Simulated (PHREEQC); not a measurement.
PHREEQC input (ion-association model, wateq4f.dat):

```
SOLUTION 1
  temp 20
  units mmol/kgw
  pH 7 charge
  S(6) 29
  Cs 58
END
```

Output (species under 1e-10 mol/kgw left out):

```
Initial solution 1.

-----------------------------Solution composition------------------------------

	Elements           Molality       Moles

	Cs                5.800e-02   5.800e-02
	S(6)              2.900e-02   2.900e-02

----------------------------Description of solution----------------------------

                                       pH  =   7.225      Charge balance
                                       pe  =   4.000
                        Activity of water  =   0.999
                 Ionic strength (mol/kgw)  =   8.700e-02
                       Mass of water (kg)  =   1.000e+00
                 Total alkalinity (eq/kg)  =  -5.131e-19
                       Temperature (°C)  =  20.00
                  Electrical balance (eq)  =   3.123e-16
 Percent error, 100*(Cat-|An|)/(Cat+|An|)  =   0.00
                               Iterations  =   4
                                  Total H  = 1.110124e+02
                                  Total O  = 5.562222e+01

----------------------------Distribution of species----------------------------

                                               Log       Log       Log    mole V
   Species          Molality    Activity  Molality  Activity     Gamma  cm³/mol

   OH-             1.470e-07   1.137e-07    -6.833    -6.944    -0.111     (0)
   H+              7.163e-08   5.961e-08    -7.145    -7.225    -0.080      0.00
   H2O             5.551e+01   9.985e-01     1.744    -0.001     0.000     18.05
Cs            5.800e-02
   Cs+             5.800e-02   4.586e-02    -1.237    -1.339    -0.102     (0)
S(6)          2.900e-02
   SO4-2           2.900e-02   1.139e-02    -1.538    -1.943    -0.406     (0)
   HSO4-           7.538e-08   5.933e-08    -7.123    -7.227    -0.104     (0)

------------------------------Saturation indices-------------------------------

  Phase               SI** log IAP   log K(293 K,   1 atm)

  H2(g)           -22.45    -25.58   -3.13  H2
  H2O(g)           -1.64     -0.00    1.64  H2O
  O2(g)           -40.01    -42.87   -2.85  O2

**For a gas, SI = log10(fugacity). Fugacity = pressure * phi / 1 atm.
  For ideal gases, phi = 1.
```

No solid was allowed to form. Rows of some solids may be left out of the saturation table. The pe isn't typed and stays at its default of 4, so the indices of metals, sulfur and redox gases mean little.
